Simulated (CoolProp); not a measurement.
The fluid at 476.12 K and 0.489 MPa expands adiabatically to 0.0409 MPa with isentropic efficiency 1. The same conditions are run with several fluids, on thermodynamics alone (safety and materials aside).

The numbers come from the reference Helmholtz-energy equation of state of each fluid (acetone: Lemmon 2006; isobutene: Lemmon 2005; R407C: Lemmon 2003; the fluoroketone C6F12O (FK-5-1-12): McLinden 2015; R22: Kamei 1995) in CoolProp. Blends and air are pseudo-pure fits.

```
fluid                                work (kJ/kg)  final temperature (K)  final density (kg/m³)
-----------------------------------  ------------  ---------------------  ---------------------
acetone                                       148                  380.9                  0.758
isobutene                                     159                  398.5                  0.696
R407C                                         101                  375.2                   1.13
the fluoroketone C6F12O (FK-5-1-12)          29.2                  444.6                   3.52
R22                                          97.1                  347.7                   1.23
```
